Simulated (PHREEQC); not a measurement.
**Acid mine or pickling water: an equilibrium model**

A made-up water analysis in mmol/kgw, 60 °C, pH 2.58, pe 9.7:

```
constituent  mmol/kgw
-----------  --------
Na               1.28
K             0.00777
Ca               2.01
Mg              0.962
Cl                1.3
S(6)             5.58
Sr              0.216
Pb              0.157
```

Na is adjusted to close the charge balance.
Valence states are taken as typed.

Computed with PHREEQC (ion-association model, phreeqc.dat).

No solid was allowed to form.

Question: What ionic strength, specific conductance does the model give?

Answer: ionic strength 0.0149 mol/kgw; specific conductance 3500 µS/cm.

Question: In which forms is Pb present?

Answer: Pb+2 58 %, PbSO4 38 %, PbCl+ 3.8 %, Pb(SO4)2-2 0.7 % of the Pb.

The solution is supersaturated, for example in Anglesite, Celestite, so a real one may precipitate; this is no full list. At this temperature some constants are extrapolated from 25 °C, and those without enthalpy data are left unchanged.
